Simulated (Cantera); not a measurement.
Feed: 1 mol CHF₃, 0.093 mol F₂, held at 3425 K and 0.00380 bar.

These are equilibrium values from Cantera (NASA tables, ideal gas, pure condensed phases), not measurements of a reactor. Candidate condensed phases: C, C₆H₆, C₇H₈, C₈H₁₈; 95 gas species. Rates play no part.

Base state: F 0.609, H 0.130, HF 0.101, C 0.0858, CF 0.0283, C₃ 0.0279, C₂ 0.0165, H₂ 0.000262 (mole fractions); condensed: gas only.

What changes in the equilibrium state with this change: CHF₃ replaced by CH₂F₂?


| species | before | after |
|---|---|---|
| F | 0.609 | 0.360 |
| H | 0.130 | 0.329 |
| HF | 0.101 | 0.150 |
| CF | 0.0283 | 0.0175 |
| C₃ | 0.0279 | 0.0321 |
| C₂ | 0.0165 | 0.0180 |
| C | 0.0858 | 0.0899 |
| C₂H₂ (acetylene) | 1.68e-6 | 1.17e-5 |
| H₂ | 0.000262 | 0.00167 |
| C₂H | 0.000243 | 0.000673 |
| CF₂ | 0.000253 | 9.26e-5 |

What changes in the equilibrium state with this change: temperature from 3425 K to 1473 K?


```tsv
species	before	after
HF	0.101	0.646
CF₄	<1e-9	0.353
CF₂	0.000253	0.000273
F	0.609	6.24e-5
C	0.0858	<1e-9
C₃	0.0279	<1e-9
C₂	0.0165	<1e-9
H	0.130	9.83e-9
CF	0.0283	8.03e-9
C₂H	0.000243	<1e-9
H₂	0.000262	2.30e-9
C₅	5.52e-5	<1e-9
C₄	5.16e-5	<1e-9
C(graphite), mol	0	0.453
```
Gases not in the tables: C₂F₆ and larger saturated fluorocarbons.
